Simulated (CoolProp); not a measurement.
Values from CoolProp's reference Helmholtz-energy equation of state, Akasaka 2012.

### Question
Give the vapour pressure (MPa), liquid density (kg/m³), enthalpy of vaporisation (kJ/kg), liquid cp (kJ/(kg K)) of saturated CF3OCH3 (HFE-143m) at 293.7, 311.1 K.

### Answer
| T (K) | p (MPa) | liquid density (kg/m³) | enthalpy of vaporisation (kJ/kg) | liquid cp (kJ/(kg K)) |
|---|---|---|---|---|
| 293.7 | 0.503 | 1110 | 182 | 1.46 |
| 311.1 | 0.825 | 1050 | 166 | 1.53 |
